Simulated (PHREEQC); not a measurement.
A made-up water analysis in mg/kgw, 25 °C, pH 2.21, pe 11.9:

```
constituent  mg/kgw
-----------  ------
Na             1740
K              51.7
Ca              210
Mg              252
Cl              863
S(6) as SO4    4960
Cd             1.88
Al             30.6
Cu(2)          3.67
Li            0.762
```

Valence states are taken as typed.

All values are PHREEQC results (ion-association model, phreeqc.dat), not measurements.

Task: Give the saturation index SI = log(IAP/K) of Gypsum (CaSO4:2H2O), Sylvite (KCl), Halite (NaCl), before anything precipitates. Which could form?

Result: Gypsum -0.36; Sylvite -5.68; Halite -4.57. All of them are undersaturated. (pH 2.21.)

A positive SI says that a solid can form, not how fast.
